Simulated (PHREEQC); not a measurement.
Part of a PHREEQC output (ion-association model, wateq4f.dat) (species under 1e-09 mol/kgw left out):

```
Initial solution 1.

-----------------------------Solution composition------------------------------

	Elements           Molality       Moles

	Cl                1.620e-01   1.620e-01
	Ni                8.100e-02   8.100e-02
	S(6)              6.300e-02   6.300e-02

----------------------------Description of solution----------------------------

                                       pH  =   1.165      Charge balance
                                       pe  =   4.000
                        Activity of water  =   0.994
                 Ionic strength (mol/kgw)  =   2.924e-01
                       Mass of water (kg)  =   1.000e+00
                 Total alkalinity (eq/kg)  =  -1.260e-01
                       Temperature (°C)  =  34.00
                  Electrical balance (eq)  =   8.236e-12
 Percent error, 100*(Cat-|An|)/(Cat+|An|)  =   0.00
                               Iterations  =   9
                                  Total H  = 1.111384e+02
                                  Total O  = 5.575822e+01

----------------------------Distribution of species----------------------------

                                               Log       Log       Log    mole V
   Species          Molality    Activity  Molality  Activity     Gamma  cm³/mol

   H+              8.762e-02   6.840e-02    -1.057    -1.165    -0.108      0.00
   H2O             5.551e+01   9.937e-01     1.744    -0.003     0.000     18.12
Cl            1.620e-01
   Cl-             1.525e-01   1.036e-01    -0.817    -0.985    -0.168     (0)
   NiCl+           6.260e-03   4.573e-03    -2.203    -2.340    -0.136     (0)
   NiCl2           1.608e-03   1.719e-03    -2.794    -2.765     0.029     (0)
Ni            8.100e-02
   Ni+2            6.175e-02   1.758e-02    -1.209    -1.755    -0.546     (0)
   NiSO4           1.137e-02   1.217e-02    -1.944    -1.915     0.029     (0)
   NiCl+           6.260e-03   4.573e-03    -2.203    -2.340    -0.136     (0)
   NiCl2           1.608e-03   1.719e-03    -2.794    -2.765     0.029     (0)
   Ni(SO4)2-2      7.010e-06   1.995e-06    -5.154    -5.700    -0.546     (0)
S(6)          6.300e-02
   HSO4-           3.838e-02   2.683e-02    -1.416    -1.571    -0.155     (0)
   SO4-2           1.323e-02   3.293e-03    -1.878    -2.482    -0.604     (0)
   NiSO4           1.137e-02   1.217e-02    -1.944    -1.915     0.029     (0)
   Ni(SO4)2-2      7.010e-06   1.995e-06    -5.154    -5.700    -0.546     (0)

------------------------------Saturation indices-------------------------------

  Phase               SI** log IAP   log K(307 K,   1 atm)

  Bunsenite       -11.36      0.57   11.94  NiO
  H2(g)           -10.33    -13.52   -3.19  H2
  H2O(g)           -1.29     -0.00    1.28  H2O
  Morenosite       -1.96     -4.26   -2.30  NiSO4:7H2O
  Ni(OH)2         -10.88      0.57   11.45  Ni(OH)2
  Ni4(OH)6SO4     -34.53     -2.53   32.00  Ni4(OH)6SO4
  O2(g)           -59.58    -62.53   -2.95  O2
  Retgersite       -2.24     -4.25   -2.02  NiSO4:6H2O

**For a gas, SI = log10(fugacity). Fugacity = pressure * phi / 1 atm.
  For ideal gases, phi = 1.
```

Q: What share of the S does its main species hold, and what mean charge does dissolved S carry?

A: HSO4- holds 61 % of the S; over all its species the charge per S is -1.03.

This is a speciation only: nothing precipitates in the calculation. Rows of some solids may be left out of the saturation table. The pe isn't typed and stays at its default of 4, so the indices of metals, sulfur and redox gases mean little. Solids whose constants lack an enthalpy keep their 25 °C log K in the table.
